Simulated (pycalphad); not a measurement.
Source of the numbers: pycalphad with the COST 507 light-alloy database (1999); pressure 1 atm. These are 1990s assessments: newer ones move some temperatures and phases. Kinetics are ignored, which matters at the lower temperatures.

Q: Which phases does Si-20 at.% Ti hold at 472 °C, with what compositions and amounts?

A: DIAMOND_A4 with <0.01 at.% Ti and SI2TI with 33.3 at.% Ti. The lever rule gives (20 − 0.0)/(33.3 − 0.0) = 0.60 of SI2TI and 0.40 of DIAMOND_A4.

Q: Which phases does Si-58 at.% Ti hold at 647 °C, with what compositions and amounts?

A: SI4TI5 with 55.6 at.% Ti and SI3TI5 with 62.0 at.% Ti. The lever rule gives (58 − 55.6)/(62.0 − 55.6) = 0.38 of SI3TI5 and 0.62 of SI4TI5.

Q: Which phases does Si-58 at.% Ti hold at 752 °C, with what compositions and amounts?

A: SI4TI5 with 55.6 at.% Ti and SI3TI5 with 61.9 at.% Ti. The lever rule gives (58 − 55.6)/(61.9 − 55.6) = 0.39 of SI3TI5 and 0.61 of SI4TI5.

Q: Which phases does Si-70 at.% Ti hold at 892 °C, with what compositions and amounts?

A: SI3TI5 with 63.2 at.% Ti and SITI3 with 75.0 at.% Ti. The lever rule gives (70 − 63.2)/(75.0 − 63.2) = 0.58 of SITI3 and 0.42 of SI3TI5.

Database names, with the compositions (at.%) that they take in these runs: SI3TI5: Ti 60-64 Si 36-40; SI4TI5: Ti 56 Si 44; SI2TI: Si 67 Ti 33; SITI3: Ti 75 Si 25. DIAMOND_A4 is diamond (Si).
